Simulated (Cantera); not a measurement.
# Counterflow diffusion flame

A counterflow diffusion flame at 0.530 bar, nozzles 20 mm apart: fuel side C2H6 : N2 = 1 : 1.7 (molar parts) at 350 K, oxidiser side O2 : N2 = 0.23 : 0.77 (molar parts) at 700 K, fuel mass flux 1.3 times the oxidiser's; mixture-averaged transport, no radiation.

Model: GRI-Mech 3.0 (53 species, 325 reactions), integrated in Cantera. GRI-Mech 3.0 has no aromatics or soot, which form on the fuel side of real flames. The maximum strain rate includes the flame's own expansion and is several times the mean.

| oxidiser flux (kg/m²/s) | max strain (1/s) | mean strain (1/s) | T max (K) | peak x OH | peak x H | peak x NO | peak x CO | peak x C2H2 |
|---|---|---|---|---|---|---|---|---|
| 0.13 | 203 | 40.8 | 2042 | 0.00889 | 0.00634 | 0.000269 | 0.0664 | 0.0290 |
| 0.17 | 257 | 53.3 | 2025 | 0.00874 | 0.00657 | 0.000251 | 0.0658 | 0.0279 |
| 0.23 | 337 | 72.2 | 2006 | 0.00855 | 0.00680 | 0.000230 | 0.0652 | 0.0265 |
| 0.3 | 429 | 94.1 | 1992 | 0.00841 | 0.00700 | 0.000211 | 0.0649 | 0.0253 |
| 0.39 | 544 | 122 | 1979 | 0.00826 | 0.00717 | 0.000190 | 0.0647 | 0.0239 |
| 0.52 | 707 | 163 | 1960 | 0.00800 | 0.00729 | 0.000165 | 0.0646 | 0.0222 |
| 0.68 | 904 | 213 | 1942 | 0.00773 | 0.00734 | 0.000140 | 0.0648 | 0.0205 |
| 0.89 | 1160 | 279 | 1922 | 0.00740 | 0.00731 | 0.000115 | 0.0653 | 0.0185 |
x: mole fraction; the columns are a selection and need not sum to one.
